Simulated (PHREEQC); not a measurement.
## Acid mine or pickling water (model solution)

Model water analysis in mg/L, 95 °C, pH 2.23, pe 8.6:

```csv
constituent,mg/L
Na,937
K,538
Ca,111
Mg,180
Cl,176
S(6) as SO4,3880
Ba,2.75
Sr,163
```

Valence states are taken as typed.

All values are PHREEQC results (ion-association model, phreeqc.dat), not measurements.

This is a speciation only: nothing precipitates in the calculation.

### Question
Estimate the ionic strength.

### Answer
ionic strength 0.0797 mol/kgw.

### Question
In which forms is Ca present?

### Answer
Ca+2 67 %, CaSO4 28 %, CaHSO4+ 5.9 % of the Ca.

The solution is supersaturated, for example in Barite, Celestite, so a real one may precipitate; this is no full list. Complexes and solids missing from the database can't appear. Constants without temperature data keep their 25 °C values here.
